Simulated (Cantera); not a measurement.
A Cantera script and its output.

```python
import numpy as np
import cantera as ct

gas = ct.Solution("gri30.yaml")
gas.TPX = 800, 1500000, {'C2H6': 1, 'O2': 3.2, 'N2': 16.4}
inlet = ct.Reservoir(gas, clone=True)
gas.equilibrate("HP")  # start burning
reactor = ct.IdealGasConstPressureReactor(gas, energy="on", clone=False)
exhaust = ct.Reservoir(gas, clone=True)
tau = [0.37, 0.12, 0.038, 0.012, 0.0038, 0.0012, 0.00039, 0.00012, 3.9e-05][0]
for a, b in ((inlet, reactor), (reactor, exhaust)):
    ct.MassFlowController(a, b, mdot=lambda t: reactor.mass / tau)
net = ct.ReactorNet([reactor])
show = ['C2H6', 'O2', 'H2', 'CO2', 'HCO', 'CH4', 'HO2']

rows = []
print(f"{'tau/s':>10s}{'T/K':>9s}" + "".join(f"{s:>11s}" for s in show))
for tau in [0.37, 0.12, 0.038, 0.012, 0.0038, 0.0012, 0.00039, 0.00012, 3.9e-05]:
    net.initial_time = 0.0
    net.advance(30 * tau)
    before = gas.X
    net.advance(40 * tau)
    drift = np.max(np.abs(gas.X - before) / (gas.X + 1e-9))
    rows.append([gas.T, *gas[show].X, drift])
    print(f"{tau:10.3e}{gas.T:9.1f}" + "".join(f"{x:11.3e}" for x in gas[show].X))
```

It prints:

```
     tau/s      T/K       C2H6         O2         H2        CO2        HCO        CH4        HO2
 3.700e-01   2334.4  8.991e-09  1.594e-04  7.126e-03  7.143e-02  1.628e-08  3.382e-07  9.445e-08
 1.200e-01   2333.9  2.751e-08  1.806e-04  7.137e-03  7.139e-02  1.814e-08  9.612e-07  1.061e-07
 3.800e-02   2332.3  8.515e-08  2.418e-04  7.170e-03  7.128e-02  2.375e-08  2.457e-06  1.419e-07
 1.200e-02   2328.3  2.578e-07  3.988e-04  7.258e-03  7.099e-02  3.977e-08  5.056e-06  2.470e-07
 3.800e-03   2320.0  7.524e-07  7.527e-04  7.458e-03  7.035e-02  8.337e-08  8.304e-06  5.388e-07
 1.200e-03   2304.8  2.129e-06  1.467e-03  7.844e-03  6.913e-02  2.019e-07  1.221e-05  1.289e-06
 3.900e-04   2280.1  5.734e-06  2.724e-03  8.477e-03  6.708e-02  5.201e-07  1.846e-05  2.974e-06
 1.200e-04   2239.9  1.620e-05  4.970e-03  9.460e-03  6.358e-02  1.502e-06  3.420e-05  6.822e-06
 3.900e-05   2180.9  4.667e-05  8.759e-03  1.068e-02  5.796e-02  4.355e-06  8.385e-05  1.510e-05
```

Cantera simulation using GRI-Mech 3.0 (53 species, 325 reactions); the numbers are that mechanism's predictions, not measurements. The pressure lies above the range GRI-Mech 3.0 was tuned for (to about 10 atm).
